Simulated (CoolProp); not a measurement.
A single-stage vapour-compression cycle with the fluid: evaporating at 254.15 K (dew point), condensing at 318.15 K (bubble point), superheat 8 K, subcooling 8 K, compressor efficiency 0.85, no pressure losses. The same conditions are run with several fluids, on thermodynamics alone (safety and materials aside).

Computed with CoolProp (reference Helmholtz-energy equation of state of each fluid (R22: Kamei 1995; R1123: Akasaka 2020; R124: de Vries 1995; R152A: Outcalt 1996; hydrogen sulfide: Lemmon 2006; n-perfluorobutane: Gao 2022)).

| fluid | cooling COP | pressure ratio | discharge temperature (K) | refrigerating effect (kJ/kg) | volumetric capacity (kJ/m³) |
|---|---|---|---|---|---|
| R22 | 2.62 | 6.78 | 368.4 | 157 | 1690 |
| R1123 | 2.21 | 5.69 | 348.6 | 111 | 2810 |
| R124 | 2.64 | 9.10 | 331.8 | 113 | 545 |
| R152A | 2.71 | 8.23 | 358.6 | 236 | 942 |
| hydrogen sulfide | 2.55 | 5.65 | 423.4 | 381 | 3610 |
| n-perfluorobutane | 2.04 | 10.0 | 318.2 | 46.7 | 253 |

The compression ends wet for: n-perfluorobutane.
